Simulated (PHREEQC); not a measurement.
PHREEQC input (Pitzer model, pitzer.dat):

```
SOLUTION 1
  temp 25
  units mol/kgw
  pH 7 charge
  K 3.2
  B 0.124
  Na 0.062
END
```

Output (species under 1e-10 mol/kgw left out):

```
Initial solution 1.

-----------------------------Solution composition------------------------------

	Elements           Molality       Moles

	B                 1.240e-01   1.240e-01
	K                 3.200e+00   3.200e+00
	Na                6.200e-02   6.200e-02

----------------------------Description of solution----------------------------

                                       pH  =  14.771      Charge balance
                                       pe  =   4.000
    Specific Conductance (µS/cm,  25°C)  = 382355
                        Density (g/cm³)  =   1.14234
                               Volume (L)  =   1.04145
                        Activity of water  =   0.863
                 Ionic strength (mol/kgw)  =   3.262e+00
                       Mass of water (kg)  =   1.000e+00
                 Total alkalinity (eq/kg)  =   3.262e+00
                       Temperature (°C)  =  25.00
                  Electrical balance (eq)  =  -4.183e-09
 Percent error, 100*(Cat-|An|)/(Cat+|An|)  =  -0.00
                               Iterations  =  21
                         Gamma iterations  =   5
                      Osmotic coefficient  =   1.25451
                         Density of water  =   0.99704
                                  Total H  = 1.146464e+02
                                  Total O  = 5.914022e+01

----------------------------Distribution of species----------------------------

                                                    MacInnes  MacInnes
                                MacInnes       Log       Log       Log    mole V
   Species          Molality    Activity  Molality  Activity     Gamma  cm³/mol

   OH-             3.138e+00   5.151e+00     0.497     0.712     0.215      1.12
   H2O             5.551e+01   8.629e-01     1.744    -0.064     0.000     18.07
B             1.240e-01
   B(OH)4-         1.240e-01   8.952e-02    -0.907    -1.048    -0.142     (0)
   B(OH)3          7.562e-07   3.050e-07    -6.121    -6.516    -0.394     39.23
K             3.200e+00
   K+              3.200e+00   2.323e+00     0.505     0.366    -0.139     10.91
Na            6.200e-02
   Na+             6.200e-02   2.965e-02    -1.208    -1.528    -0.320      0.56

------------------------------Saturation indices-------------------------------

  Phase               SI** log IAP   log K(298 K,   1 atm)

  Borax           -12.36      0.10   12.46  Na2(B4O5(OH)4):8H2O
  Boric_acid,s     -6.49     -6.52   -0.03  B(OH)3
  H2O(g)           -1.57     -0.06    1.50  H2O
  K2B4O7:4H2O      -9.63      4.27   13.91  K2B4O7:4H2O
  KB5O8:4H2O      -21.92    -17.25    4.67  KB5O8:4H2O
  NaB5O8:5H2O     -25.10    -19.21    5.89  NaB5O8:5H2O
  NaBO2:4H2O       -3.03      6.53    9.57  NaBO2:4H2O

**For a gas, SI = log10(fugacity). Fugacity = pressure * phi / 1 atm.
  For ideal gases, phi = 1.
```

No solid was allowed to form. In brines, pH and single-ion activities rest on the MacInnes convention. Rows of some solids may be left out of the saturation table. The pe isn't typed and stays at its default of 4, so the indices of metals, sulfur and redox gases mean little.
